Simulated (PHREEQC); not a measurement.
PHREEQC input (ion-association model, phreeqc.dat):

```
SOLUTION 1
  temp 20
  units mol/kgw
  pH 7 charge
  Cl 0.134
  Zn 0.067
  B 0.0054
  S(6) 0.00069
  Mn(2) 0.00069
END
```

Output:

```
Initial solution 1.

-----------------------------Solution composition------------------------------

	Elements           Molality       Moles

	B                 5.400e-03   5.400e-03
	Cl                1.340e-01   1.340e-01
	Mn(2)             6.900e-04   6.900e-04
	S(6)              6.900e-04   6.900e-04
	Zn                6.700e-02   6.700e-02

----------------------------Description of solution----------------------------

                                       pH  =   5.107      Charge balance
                                       pe  =   4.000
    Specific Conductance (µS/cm,  20°C)  = 10609
                        Density (g/cm³)  =   1.00674
                               Volume (L)  =   1.00281
                        Activity of water  =   0.997
                 Ionic strength (mol/kgw)  =   1.906e-01
                       Mass of water (kg)  =   1.000e+00
                 Total alkalinity (eq/kg)  =  -3.160e-17
                       Temperature (°C)  =  20.00
                  Electrical balance (eq)  =   9.245e-15
 Percent error, 100*(Cat-|An|)/(Cat+|An|)  =   0.00
                               Iterations  =   7
                                  Total H  = 1.110287e+02
                                  Total O  = 5.552519e+01

----------------------------Distribution of species----------------------------

                                               Log       Log       Log    mole V
   Species          Molality    Activity  Molality  Activity     Gamma  cm³/mol

   H+              9.757e-06   7.813e-06    -5.011    -5.107    -0.097      0.00
   OH-             1.225e-09   8.732e-10    -8.912    -9.059    -0.147     -3.76
   H2O             5.551e+01   9.966e-01     1.744    -0.001     0.000     18.05
B             5.400e-03
   H3BO3           5.399e-03   5.642e-03    -2.268    -2.249     0.019     38.83
   H2BO3-          5.048e-07   3.787e-07    -6.297    -6.422    -0.125     (0)
Cl            1.340e-01
   Cl-             1.279e-01   9.223e-02    -0.893    -1.035    -0.142     18.27
   ZnCl+           5.118e-03   3.704e-03    -2.291    -2.431    -0.140    -19.59
   ZnCl2           3.355e-04   3.505e-04    -3.474    -3.455     0.019    112.53
   MnCl+           9.901e-05   7.361e-05    -4.004    -4.133    -0.129     -4.24
   ZnCl3-          4.861e-05   3.518e-05    -4.313    -4.454    -0.140     15.35
   ZnOHCl          6.962e-06   7.274e-06    -5.157    -5.138     0.019     (0)
   ZnCl4-2         5.112e-06   1.562e-06    -5.291    -5.806    -0.515    146.46
   MnCl2           2.836e-06   2.964e-06    -5.547    -5.528     0.019     92.48
   MnCl3-          1.013e-07   7.529e-08    -6.995    -7.123    -0.129     44.34
H(0)          8.701e-22
   H2              4.351e-22   4.546e-22   -21.361   -21.342     0.019     28.61
Mn(2)         6.900e-04
   Mn+2            5.852e-04   1.959e-04    -3.233    -3.708    -0.475    -17.70
   MnCl+           9.901e-05   7.361e-05    -4.004    -4.133    -0.129     -4.24
   MnCl2           2.836e-06   2.964e-06    -5.547    -5.528     0.019     92.48
   MnSO4           2.817e-06   2.944e-06    -5.550    -5.531     0.019     24.92
   MnCl3-          1.013e-07   7.529e-08    -6.995    -7.123    -0.129     44.34
   MnOH+           5.708e-10   4.244e-10    -9.244    -9.372    -0.129     (0)
   Mn(OH)3-        8.667e-24   6.444e-24   -23.062   -23.191    -0.129     (0)
O(0)          0.000e+00
   O2              0.000e+00   0.000e+00   -51.358   -51.339     0.019     29.98
S(6)          6.900e-04
   ZnSO4           3.750e-04   3.919e-04    -3.426    -3.407     0.019     22.58
   SO4-2           3.101e-04   9.310e-05    -3.508    -4.031    -0.523     15.26
   MnSO4           2.817e-06   2.944e-06    -5.550    -5.531     0.019     24.92
   Zn(SO4)2-2      9.733e-07   3.084e-07    -6.012    -6.511    -0.499    -14.56
   HSO4-           8.471e-08   6.356e-08    -7.072    -7.197    -0.125     40.26
Zn            6.700e-02
   Zn+2            6.111e-02   1.867e-02    -1.214    -1.729    -0.515    -24.20
   ZnCl+           5.118e-03   3.704e-03    -2.291    -2.431    -0.140    -19.59
   ZnSO4           3.750e-04   3.919e-04    -3.426    -3.407     0.019     22.58
   ZnCl2           3.355e-04   3.505e-04    -3.474    -3.455     0.019    112.53
   ZnCl3-          4.861e-05   3.518e-05    -4.313    -4.454    -0.140     15.35
   ZnOHCl          6.962e-06   7.274e-06    -5.157    -5.138     0.019     (0)
   ZnCl4-2         5.112e-06   1.562e-06    -5.291    -5.806    -0.515    146.46
   ZnOH+           2.367e-06   1.776e-06    -5.626    -5.751    -0.125     (0)
   Zn(SO4)2-2      9.733e-07   3.084e-07    -6.012    -6.511    -0.499    -14.56
   Zn(OH)2         3.660e-09   3.825e-09    -8.436    -8.417     0.019     (0)
   Zn(OH)3-        2.056e-15   1.543e-15   -14.687   -14.812    -0.125     (0)
   Zn(OH)4-2       9.843e-23   3.119e-23   -22.007   -22.506    -0.499     (0)

------------------------------Saturation indices-------------------------------

  Phase               SI** log IAP   log K(293 K,   1 atm)

  H2(g)           -18.25    -21.34   -3.09  H2
  H2O(g)           -1.64     -0.00    1.63  H2O
  Hausmannite     -24.56     37.73   62.29  Mn3O4
  Manganite        -9.73     15.61   25.34  MnOOH
  O2(g)           -48.49    -51.34   -2.85  O2
  Pyrochroite      -8.70      6.50   15.20  Mn(OH)2
  Pyrolusite      -17.48     24.72   42.19  MnO2:H2O
  Zn(OH)2(e)       -3.02      8.48   11.50  Zn(OH)2

**For a gas, SI = log10(fugacity). Fugacity = pressure * phi / 1 atm.
  For ideal gases, phi = 1.
```

This is a speciation only: nothing precipitates in the calculation. Species that the database lacks are ignored. Rows of some solids may be left out of the saturation table. The pe isn't typed and stays at its default of 4, so the indices of metals, sulfur and redox gases mean little. The printed conductance leaves out ions that have no diffusion coefficient in the database.
